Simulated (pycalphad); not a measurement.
CALPHAD calculation (pycalphad, COST 507 light-alloy database (1999)), 1 atm. These are 1990s assessments: newer ones move some temperatures and phases. Not assessed as a whole: an extrapolation from subsystems, which can miss ternary compounds. Phase fractions are per mole of atoms.

Problem. Give the equilibrium state of Mg-3.82Si-0.5Al-4.8Mn (at.%) at 537 °C.

Solution. 
```
T = 810.00 K, P = 101325 Pa, N = 1 mol of atoms
G = -36806 J/mol, H = 11537 J/mol, S = 59.68 J/(mol K)  (SER reference)
chemical potentials (J/mol): Mg -34380, Si -78896, Al -63171, Mn -46507
phase             fraction      x(Mg)      x(Si)      x(Al)      x(Mn)
HCP_A3              0.8859     0.9966   4.52e-06     0.0025   0.000851
MN5SI3              0.0671       none     0.3750       none     0.6250
MG2SI               0.0388     0.6667     0.3333       none       none
CUB_A13             0.0082   6.06e-05     0.0118     0.3398     0.6484
```

Problem. Give the equilibrium state of Mg-3.82Si-0.5Al-4.8Mn (at.%) at 737 °C.

Solution. LIQUID, fraction 0.930, with 1.3 Si, 0.54 Al, 0.44 Mn at.%; MN5SI3, fraction 0.070, with 37.5 Si, no Al, 62.5 Mn at.%.

Database names, with the compositions (at.%) that they take in these runs: MN5SI3: Mn 62 Si 37; MG2SI: Mg 67 Si 33. HCP_A3 is hcp; CUB_A13 is β-Mn. An entry "none" or "no" means that the model of the phase leaves that element out.
